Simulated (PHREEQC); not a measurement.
3.8 g of hydrous ferric oxide (600 m²/g; 0.2 weak and 0.005 strong sites per Fe, Dzombak-Morel constants, diffuse double layer) in 1 kg of water with 0.1 mol/kgw of an inert sodium salt and 1.8e-05 mol/kgw BaCl2, 0.0021 mol/kgw CuCl2 and 0.00018 mol/kgw CuSO4, at 25 °C; the pH is set by adding NaOH or the inert anion's acid. O2 is buffered at 0.21 atm. The system is closed to CO2. Nothing may precipitate in this run.

Base run: PHREEQC, ion-association model, wateq4f.dat. Each further column changes one thing. The table gives S sorbed (%).

| pH | base | no electrostatic term (-no_edl) | background salt from 0.1 to 0.01 mol/kgw | oxide from 3.8 to 19 g/kgw |
|---|---|---|---|---|
| 3 | 99.9 | 0.7 | 100.0 | 100.0 |
| 4.33 | 99.8 | 0.7 | 100.0 | 100.0 |
| 5.67 | 98.4 | 0.6 | 99.9 | 99.6 |
| 7 | 72.1 | 0.8 | 92.8 | 83.4 |
| 8.33 | 3.2 | 0.9 | 7.1 | 3.9 |
| 9.67 | 0.0 | 0.2 | 0.0 | 0.0 |
| 11 | 0.0 | 0.0 | 0.0 | 0.0 |

In at least one series the solution becomes supersaturated in solids that the run did not let form, among them Barite, Tenorite. The database's constant for dissolved Cu(OH)2 is higher than later reviews accept. The oxide is taken as insoluble; below pH 4 it would dissolve.
